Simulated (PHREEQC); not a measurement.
Predominance of Mn at 25 °C: total Mn 0.002 mol/kgw, C(4) 0.015, in an inert sodium salt; pH is set by adding NaOH or an inert acid, and the ionic strength runs from 0.061 to 0.22 mol/kgw over the map. No CO2 enters from the air. The second axis is pe, inside the stability field of water, with full redox equilibrium; C(-4) is shut off. Only these solids could form: Rhodochrosite, Pyrochroite, Pyrolusite, Manganite, Hausmannite, Bixbyite.  Each point names the form that holds most of the Mn.

Equilibrium calculation in PHREEQC: ion-association model, wateq4f.dat.

**Question.** Which form predominates at each of these points? (1) pH 7, pe 4 (Eh 0.24 V); (2) pH 13, pe -9 (Eh -0.53 V); (3) pH 1, pe 6 (Eh 0.35 V); (4) pH 1, pe 17 (Eh 1.01 V).

**Answer.** (1) Rhodochrosite (solid); (2) Pyrochroite (solid); (3) Mn+2; (4) Mn+2.

Phases and species missing from the database can't appear, and slow reactions may keep a real system off this map.
